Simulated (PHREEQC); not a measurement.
PHREEQC input (ion-association model, phreeqc.dat):

```
SOLUTION 1
  temp 20
  units mmol/kgw
  pH 7 charge
  F 16.562
  K 0.31
  Si 0.042
END
```

Output:

```
Initial solution 1.

-----------------------------Solution composition------------------------------

	Elements           Molality       Moles

	F                 1.656e-02   1.656e-02
	K                 3.100e-04   3.100e-04
	Si                4.200e-05   4.200e-05

----------------------------Description of solution----------------------------

                                       pH  =   2.520      Charge balance
                                       pe  =   4.000
    Specific Conductance (µS/cm,  20°C)  = 1125
                        Density (g/cm³)  =   0.99839
                               Volume (L)  =   1.00196
                        Activity of water  =   1.000
                 Ionic strength (mol/kgw)  =   3.558e-03
                       Mass of water (kg)  =   1.000e+00
                 Total alkalinity (eq/kg)  =  -1.625e-02
                       Temperature (°C)  =  20.00
                  Electrical balance (eq)  =  -5.464e-13
 Percent error, 100*(Cat-|An|)/(Cat+|An|)  =  -0.00
                               Iterations  =  13
                                  Total H  = 1.110285e+02
                                  Total O  = 5.550622e+01

----------------------------Distribution of species----------------------------

                                               Log       Log       Log    mole V
   Species          Molality    Activity  Molality  Activity     Gamma  cm³/mol

   H+              3.206e-03   3.022e-03    -2.494    -2.520    -0.026      0.00
   OH-             2.417e-12   2.265e-12   -11.617   -11.645    -0.028     -4.30
   H2O             5.551e+01   9.997e-01     1.744    -0.000     0.000     18.05
F             1.656e-02
   HF              1.272e-02   1.274e-02    -1.895    -1.895     0.000     12.26
   F-              3.278e-03   3.072e-03    -2.484    -2.513    -0.028     -1.36
   HF2-            1.535e-04   1.439e-04    -3.814    -3.842    -0.028     21.83
   SiF6-2          4.200e-05   3.261e-05    -4.377    -4.487    -0.110     42.33
H(0)          1.359e-16
   H2              6.795e-17   6.800e-17   -16.168   -16.167     0.000     28.61
K             3.100e-04
   K+              3.100e-04   2.905e-04    -3.509    -3.537    -0.028      8.86
O(0)          0.000e+00
   O2              0.000e+00   0.000e+00   -61.687   -61.687     0.000     29.98
Si            4.200e-05
   SiF6-2          4.200e-05   3.261e-05    -4.377    -4.487    -0.110     42.33
   H4SiO4          1.921e-10   1.923e-10    -9.716    -9.716     0.000     52.53
   H3SiO4-         8.361e-18   7.839e-18   -17.078   -17.106    -0.028     27.86
   H2SiO4-2        1.622e-28   1.262e-28   -27.790   -27.899    -0.109     (0)

------------------------------Saturation indices-------------------------------

  Phase               SI** log IAP   log K(293 K,   1 atm)

  Chalcedony       -6.11     -9.72   -3.61  SiO2
  H2(g)           -13.08    -16.17   -3.09  H2
  H2O(g)           -1.63     -0.00    1.63  H2O
  O2(g)           -58.83    -61.69   -2.85  O2
  Quartz           -5.66     -9.72   -4.06  SiO2
  SiO2(a)          -6.96     -9.72   -2.75  SiO2

**For a gas, SI = log10(fugacity). Fugacity = pressure * phi / 1 atm.
  For ideal gases, phi = 1.
```

Precipitation was switched off in this run. SiF6-2 is the database's only silicon fluoride. Rows of some solids may be left out of the saturation table. The pe isn't typed and stays at its default of 4, so the indices of metals, sulfur and redox gases mean little. The printed conductance leaves out ions that have no diffusion coefficient in the database.
